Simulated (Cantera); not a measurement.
Input (Python, Cantera) and output of one run.

```python
import numpy as np
import cantera as ct

gas_names = """
    C CF CF2 CF3 CF4 CH CHF3 CH2 CH2F2 CH3 CH3F CH4 C2 C2F2 C2F4 C2H C2HF C2H2,acetylene C2H2,vinylidene
    C2H3,vinyl C2H4 C2H5 C2H6 C3 C3H3,propargyl C3H4,allene C3H4,propyne C3H4,cyclo- C3H5,allyl
    C3H6,propylene C3H6,cyclo- C3H7,n-propyl C3H7,i-propyl C3H8 C4 C4H2 C4H4,1,3-cyclo- C4H6,butadiene
    C4H6,2-butyne C4H6,cyclo- C4H8,1-butene C4H8,cis2-buten C4H8,tr2-butene C4H8,isobutene C4H8,cyclo-
    C4H9,n-butyl C4H9,i-butyl C4H9,s-butyl C4H9,t-butyl C4H10,isobutane C4H10,n-butane C5 C5H6,1,3cyclo-
    C5H8,cyclo- C5H10,1-pentene C5H10,cyclo- C5H11,pentyl C5H11,t-pentyl C5H12,n-pentane C5H12,i-pentane
    CH3C(CH3)2CH3 C6H2 C6H5,phenyl C6H6 C6H10,cyclo- C6H12,1-hexene C6H12,cyclo- C6H13,n-hexyl
    C7H7,benzyl C7H8 C7H14,1-heptene C7H15,n-heptyl C7H16,n-heptane C8H8,styrene C8H10,ethylbenz
    C8H16,1-octene C8H17,n-octyl C8H18,isooctane C8H18,n-octane C9H19,n-nonyl C10H8,naphthale
    C10H21,n-decyl C12H9,o-bipheny C12H10,bipheny F F2 H HF H2 H2F2 H3F3 H4F4 H5F5 H6F6 H7F7
""".split()
cond_names = """
    C(gr) C6H6(L) C7H8(L) C8H18(L),n-octa
""".split()


def load(file, names, dense=False):
    # The tables refer to 1 bar. Condensed volumes are neglected.
    table = {s.name: s for s in ct.Species.list_from_file(file)}
    out = []
    for n in names:
        d = dict(table[n].input_data)
        d["thermo"] = dict(d["thermo"], **{"reference-pressure": 1e5})
        if dense:
            d["equation-of-state"] = {"model": "constant-volume", "density": "1e6 g/cm^3"}
        out.append(ct.Species.from_dict(d))
    return out


gas = ct.Solution(thermo="ideal-gas", species=load("nasa_gas.yaml", gas_names))
cond = {s.name: ct.Solution(thermo="fixed-stoichiometry", species=[s], name=s.name)
        for s in load("nasa_condensed.yaml", cond_names, dense=True)}
atoms = {
    'CHF3': {'C': 1, 'H': 1, 'F': 3},
    'F2': {'F': 2},
}
top_T = {'C(gr)': 4500}  # K; cautious upper limits of use, not melting points


def equilibrate(T, P, feed):
    n = {}
    for name, mol in feed.items():
        for a, k in atoms[name].items():
            n[a] = n.get(a, 0.0) + k * mol
    gas.TPX = T, P, n
    mass = sum(n.values()) * gas.mean_molecular_weight
    gas.equilibrate("TP")
    valid = [c for c in cond.values() if c.min_temp <= T <= top_T.get(c.name, c.max_temp)]
    mix = ct.Mixture([(gas, mass / gas.mean_molecular_weight)] + [(c, 0.0) for c in valid])
    mix.T, mix.P = T, P
    mix.equilibrate("TP", solver="vcs", rtol=1e-11, max_steps=5000)
    return mix


results = []
feed = {'CHF3': 1, 'F2': 0.28}  # mol
P = 3  # Pa
for T in [1948, 1998, 2048, 2098, 2148, 2198, 2248, 2298, 2348]:
    mix = equilibrate(T, P, feed)
    results.append((T, P, feed, dict(zip(mix.species_names, mix.species_moles))))

top = {s: max(r[3][s] / sum(r[3][g] for g in gas_names) for r in results) for s in gas_names}
cols = sorted((s for s in top if top[s] > 0.001), key=lambda s: -top[s])[:8]
seen = [c for c in cond_names if any(r[3].get(c, 0) > 1e-12 for r in results)]
print("log10 of partial pressures in bar; condensed amounts in mol")
print(f"{'T/K':>10s}" + "".join(f"{s[:9]:>10s}" for s in cols + seen))
for T, P, feed, n in results:
    ng = sum(n[g] for g in gas_names)
    print(f"{T:10.4g}" + "".join(f"{np.log10(max(n[s] / ng * P / 1e5, 1e-99)):10.3f}" for s in cols)
          + "".join(f"{n.get(c, 0):10.4g}" for c in seen))
```

It prints:

```
log10 of partial pressures in bar; condensed amounts in mol
       T/K         F        HF       CF2        CF       CF4         H        C3     C(gr)
      1948    -4.799    -5.009    -5.406    -7.247    -6.523    -9.584   -11.129    0.5603
      1998    -4.751    -5.033    -5.551    -7.089    -7.182    -9.261   -10.579    0.6797
      2048    -4.721    -5.047    -5.721    -6.954    -7.874    -8.929   -10.056    0.7738
      2098    -4.703    -5.057    -5.903    -6.837    -8.571    -8.598    -9.559    0.8403
      2148    -4.692    -5.063    -6.089    -6.731    -9.261    -8.274    -9.086    0.8838
      2198    -4.685    -5.067    -6.275    -6.634    -9.936    -7.959    -8.635    0.9098
      2248    -4.681    -5.071    -6.458    -6.544   -10.591    -7.654    -8.204    0.9228
      2298    -4.679    -5.074    -6.637    -6.461   -11.225    -7.361    -7.793    0.9249
      2348    -4.679    -5.079    -6.811    -6.382   -11.839    -7.079    -7.399    0.9153
```

Method: chemical equilibrium by Gibbs-energy minimisation in Cantera with the NASA 1993 tables (ideal gas, pure condensed phases). Gases not in the tables: C2F6 and larger saturated fluorocarbons.
